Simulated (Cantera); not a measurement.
A closed system holds: 1 mol acetone, 0.18 mol NH3, 46 mol N2, 3.9 mol H2O, held at 848.15 K and 5.25 Torr.

Method: chemical equilibrium by Gibbs-energy minimisation in Cantera with the NASA 1993 tables (ideal gas, pure condensed phases). Candidate condensed phases: C, C6H6, C7H8, C8H18, H2O; 136 gas species. The feed counts by its element totals alone. Kinetics and transport are ignored.

Base state: N2 0.819, H2 0.111, CO 0.0363, CO2 0.0170, H2O 0.0168 (mole fractions); condensed: gas only.

Task: What changes in the equilibrium state with this change: H2O from 3.9 to 0.85 mol?

Result: 
```json
[
 {"species": "N2", "before": "0.819", "after": "0.886"},
 {"species": "H2", "before": "0.111", "after": "0.0790"},
 {"species": "CO", "before": "0.0363", "after": "0.0350"},
 {"species": "CO2", "before": "0.0170", "after": "0.000195"},
 {"species": "H2O", "before": "0.0168", "after": "0.000142"},
 {"species": "CH4", "before": "6.76e-7", "after": "2.79e-5"},
 {"species": "C(graphite), mol", "before": "0", "after": "1.17"}
]
```
